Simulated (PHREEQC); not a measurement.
Predominance of As at 25 °C: total As 1e-05 mol/kgw, P 0.0065, Br 0.073, in an inert sodium salt; pH is set by adding NaOH or an inert acid, and the ionic strength runs from 0.25 to 0.43 mol/kgw over the map. No CO2 enters from the air. The second axis is pe, inside the stability field of water, with full redox equilibrium. Solids allowed: Arsenolite, As_native. Others were left out.  Each point names the form that holds most of the As.

All values are PHREEQC results (ion-association model, wateq4f.dat), not measurements.

Task: At pe = 5, how does the predominant form change with pH (grid from 1 to 13, step 1)?

Result: H3AsO3 (aq) at pH 1 to 3; H2AsO4- at pH 4 to 6; HAsO4-2 at pH 7 to 10; AsO4-3 at pH 11 to 13.

Task: At pe = -4, how does the predominant form change with pH (grid from 5 to 13, step 1)?

Result: As_native (solid) at pH 5 to 6; H3AsO3 (aq) at pH 7 to 8; H2AsO3- at pH 9; HAsO4-2 at pH 10; AsO4-3 at pH 11 to 13.

Phases and species missing from the database can't appear, and slow reactions may keep a real system off this map. H3PO4, which wateq4f.dat lacks, is added to it with the constant of phreeqc.dat. Bromine and chlorine redox is not in the database.
